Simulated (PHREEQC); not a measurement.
PHREEQC input (ion-association model, wateq4f.dat):

```
SOLUTION 1
  temp 80
  units mol/kgw
  pH 7 charge
  N(5) 0.3
  Cu(2) 0.15
  Cl 0.42
END
```

Output:

```
Initial solution 1.

-----------------------------Solution composition------------------------------

	Elements           Molality       Moles

	Cl                4.200e-01   4.200e-01
	Cu(2)             1.500e-01   1.500e-01
	N(5)              3.000e-01   3.000e-01

----------------------------Description of solution----------------------------

                                       pH  =   0.511      Charge balance
                                       pe  =   4.000
                        Activity of water  =   0.980
                 Ionic strength (mol/kgw)  =   6.712e-01
                       Mass of water (kg)  =   1.000e+00
                 Total alkalinity (eq/kg)  =  -4.200e-01
                       Temperature (°C)  =  80.00
                  Electrical balance (eq)  =   4.116e-14
 Percent error, 100*(Cat-|An|)/(Cat+|An|)  =   0.00
                               Iterations  =  12
                                  Total H  = 1.114324e+02
                                  Total O  = 5.640622e+01

----------------------------Distribution of species----------------------------

                                               Log       Log       Log    mole V
   Species          Molality    Activity  Molality  Activity     Gamma  cm³/mol

   H+              4.200e-01   3.085e-01    -0.377    -0.511    -0.134      0.00
   OH-             1.341e-12   7.758e-13   -11.873   -12.110    -0.238     (0)
   H2O             5.551e+01   9.798e-01     1.744    -0.009     0.000     18.54
Cl            4.200e-01
   Cl-             3.168e-01   1.876e-01    -0.499    -0.727    -0.227     (0)
   CuCl+           8.809e-02   5.284e-02    -1.055    -1.277    -0.222     (0)
   CuCl2           7.536e-03   8.796e-03    -2.123    -2.056     0.067     (0)
   CuCl3-          2.222e-05   1.333e-05    -4.653    -4.875    -0.222     (0)
   CuCl4-2         2.237e-07   3.673e-08    -6.650    -7.435    -0.785     (0)
Cu(2)         1.500e-01
   CuCl+           8.809e-02   5.284e-02    -1.055    -1.277    -0.222     (0)
   Cu+2            5.436e-02   1.077e-02    -1.265    -1.968    -0.703     (0)
   CuCl2           7.536e-03   8.796e-03    -2.123    -2.056     0.067     (0)
   CuCl3-          2.222e-05   1.333e-05    -4.653    -4.875    -0.222     (0)
   CuCl4-2         2.237e-07   3.673e-08    -6.650    -7.435    -0.785     (0)
   CuOH+           5.702e-10   3.420e-10    -9.244    -9.466    -0.222     (0)
   Cu2(OH)2+2      1.907e-11   5.145e-12   -10.720   -11.289    -0.569     (0)
   Cu(OH)2         1.944e-15   2.269e-15   -14.711   -14.644     0.067     (0)
   Cu(OH)3-        6.025e-28   4.343e-28   -27.220   -27.362    -0.142     (0)
   Cu(OH)4-2       1.020e-39   2.752e-40   -38.992   -39.560    -0.569     (0)
H(0)          7.274e-13
   H2              3.637e-13   4.245e-13   -12.439   -12.372     0.067     (0)
N(5)          3.000e-01
   NO3-            3.000e-01   1.666e-01    -0.523    -0.778    -0.256     (0)
O(0)          0.000e+00
   O2              0.000e+00   0.000e+00   -52.735   -52.668     0.067     (0)

------------------------------Saturation indices-------------------------------

  Phase               SI** log IAP   log K(353 K,   1 atm)

  Atacamite        -8.36     -3.16    5.21  Cu2(OH)3Cl
  Cu(OH)2          -7.86     -0.96    6.90  Cu(OH)2
  Cu2(OH)3NO3     -10.47     -3.21    7.26  Cu2(OH)3NO3
  H2(g)            -9.02    -12.37   -3.35  H2
  H2O(g)           -0.32     -0.01    0.31  H2O
  Melanothallite   -5.74     -3.42    2.32  CuCl2
  O2(g)           -49.56    -52.67   -3.11  O2
  Tenorite         -6.84     -0.96    5.88  CuO

**For a gas, SI = log10(fugacity). Fugacity = pressure * phi / 1 atm.
  For ideal gases, phi = 1.
```

This is a speciation only: nothing precipitates in the calculation. Away from 25 °C the constants follow the database's enthalpies or fits; those with neither stay at their 25 °C values. Rows of some solids may be left out of the saturation table. The pe isn't typed and stays at its default of 4, so the indices of metals, sulfur and redox gases mean little. Solids whose constants lack an enthalpy keep their 25 °C log K in the table.
